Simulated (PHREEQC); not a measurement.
PHREEQC input (ion-association model, wateq4f.dat):

```
SOLUTION_MASTER_SPECIES
  Tma  Tma+  0  Tma  74.145  # tetramethylammonium, taken as a free cation
SOLUTION_SPECIES
  Tma+ = Tma+
    -log_k 0
    -gamma 4.0 0
SOLUTION 1
  temp 50
  units mmol/kgw
  pH 7 charge
  Cs 1.8
  C(4) 0.032
  Cl 7.9
  Tma 7.9
END
```

Output (species under 1e-10 mol/kgw left out):

```
Initial solution 1.

-----------------------------Solution composition------------------------------

	Elements           Molality       Moles

	C(4)              3.200e-05   3.200e-05
	Cl                7.900e-03   7.900e-03
	Cs                1.800e-03   1.800e-03
	Tma               7.900e-03   7.900e-03

----------------------------Description of solution----------------------------

                                       pH  =  10.470      Charge balance
                                       pe  =   4.000
                        Activity of water  =   1.000
                 Ionic strength (mol/kgw)  =   9.723e-03
                       Mass of water (kg)  =   1.000e+00
                 Total alkalinity (eq/kg)  =   1.800e-03
                       Total CO2 (mol/kg)  =   3.200e-05
                       Temperature (°C)  =  50.00
                  Electrical balance (eq)  =  -8.439e-14
 Percent error, 100*(Cat-|An|)/(Cat+|An|)  =  -0.00
                               Iterations  =   8
                                  Total H  = 1.110142e+02
                                  Total O  = 5.550806e+01

----------------------------Distribution of species----------------------------

                                               Log       Log       Log    mole V
   Species          Molality    Activity  Molality  Activity     Gamma  cm³/mol

   OH-             1.745e-03   1.565e-03    -2.758    -2.806    -0.047     (0)
   H2O             5.551e+01   9.997e-01     1.744    -0.000     0.000     18.23
C(4)          3.200e-05
   CO3-2           2.333e-05   1.544e-05    -4.632    -4.811    -0.179     (0)
   HCO3-           8.674e-06   7.824e-06    -5.062    -5.107    -0.045     (0)
   CO2             5.114e-10   5.125e-10    -9.291    -9.290     0.001     (0)
Cl            7.900e-03
   Cl-             7.900e-03   7.087e-03    -2.102    -2.150    -0.047     (0)
Cs            1.800e-03
   Cs+             1.800e-03   1.618e-03    -2.745    -2.791    -0.046     (0)
Tma           7.900e-03
   Tma+            7.900e-03   7.096e-03    -2.102    -2.149    -0.047     (0)

------------------------------Saturation indices-------------------------------

  Phase               SI** log IAP   log K(323 K,   1 atm)

  CO2(g)           -7.58     -9.29   -1.71  CO2
  H2(g)           -28.94    -32.19   -3.25  H2
  H2O(g)           -0.91     -0.00    0.91  H2O
  O2(g)           -17.53    -20.56   -3.03  O2

**For a gas, SI = log10(fugacity). Fugacity = pressure * phi / 1 atm.
  For ideal gases, phi = 1.
```

Precipitation was switched off in this run. Species that the database lacks are ignored. (CH3)4N+ isn't in the database: it is added as a free cation with an ion size of 4 Å. Constants without temperature data keep their 25 °C values here. Rows of some solids may be left out of the saturation table. The pe isn't typed and stays at its default of 4, so the indices of metals, sulfur and redox gases mean little. Solids whose constants lack an enthalpy keep their 25 °C log K in the table.
